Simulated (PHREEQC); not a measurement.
Hard or scaling water

A solution holds 0.027 mol CaCl2, 0.0014 mol Na2HPO4 and 0.015 mol KCl per kg of water, at 20 °C. Closed to the air; pH follows from the charge balance.

All values are PHREEQC results (ion-association model, wateq4f.dat), not measurements.

Give the saturation index SI = log(IAP/K) of Hydroxyapatite (Ca5(PO4)3OH), Halite (NaCl), before anything precipitates. Which could form?

Hydroxyapatite +12.17; Halite -5.50. Supersaturated: Hydroxyapatite. (pH 7.63.)

H3PO4, which wateq4f.dat lacks, is added to it with the constant of phreeqc.dat.
